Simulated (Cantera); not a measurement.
## Stirred combustor or abatement burner

A perfectly stirred reactor is fed with 1.99 % CH4, 1.27 % C2H6, 0.655 % C3H8, 20.3 % O2, 75.8 % N2, at 500000 Pa; it is adiabatic with a 475 K inlet, and is followed from long to short residence time, starting on the burning branch (τ in s: 0.43, 0.15, 0.052, 0.018, 0.0062, 0.0021, 0.00074, 0.00026, 8.8e-05, 3e-05, 1.1e-05, 3.6e-06).

Computed with Cantera and GRI-Mech 3.0 (53 species, 325 reactions). GRI-Mech 3.0 was tuned for natural gas; its chemistry of propane as a main component is partial and can be far from experiment.

| τ (s) | T (K) | x CH4 | x C2H6 | x C3H8 | x H2O2 | x CH2CO | x H2O | x C2H2 |
|---|---|---|---|---|---|---|---|---|
| 0.43 | 1788 | 6.68e-7 | 7.65e-8 | 3.52e-8 | 6.65e-8 | 2.14e-7 | 0.102 | 4.10e-7 |
| 0.15 | 1787 | 1.59e-6 | 1.94e-7 | 9.19e-8 | 8.17e-8 | 5.51e-7 | 0.102 | 9.11e-7 |
| 0.052 | 1786 | 3.43e-6 | 4.57e-7 | 2.26e-7 | 1.14e-7 | 1.33e-6 | 0.102 | 1.73e-6 |
| 0.018 | 1783 | 7.02e-6 | 1.02e-6 | 5.23e-7 | 1.71e-7 | 3.00e-6 | 0.102 | 2.88e-6 |
| 0.0062 | 1777 | 1.42e-5 | 2.18e-6 | 1.16e-6 | 2.67e-7 | 6.41e-6 | 0.102 | 4.36e-6 |
| 0.0021 | 1766 | 2.93e-5 | 4.69e-6 | 2.52e-6 | 4.18e-7 | 1.32e-5 | 0.102 | 6.13e-6 |
| 0.00074 | 1745 | 6.20e-5 | 1.00e-5 | 5.35e-6 | 6.40e-7 | 2.57e-5 | 0.101 | 8.10e-6 |
| 0.00026 | 1702 | 0.000152 | 2.41e-5 | 1.26e-5 | 1.00e-6 | 5.14e-5 | 0.0996 | 1.09e-5 |
| 8.8e-5 | 475 | 0.0199 | 0.0127 | 0.00655 | <1e-12 | <1e-12 | <1e-12 | <1e-12 |
| 3.0e-5 | 475 | 0.0199 | 0.0127 | 0.00655 | <1e-12 | <1e-12 | <1e-12 | <1e-12 |
| 1.1e-5 | 475 | 0.0199 | 0.0127 | 0.00655 | <1e-12 | <1e-12 | <1e-12 | <1e-12 |
| 3.6e-6 | 475 | 0.0199 | 0.0127 | 0.00655 | <1e-12 | <1e-12 | <1e-12 | <1e-12 |
x: mole fraction; the columns are a selection and need not sum to one.
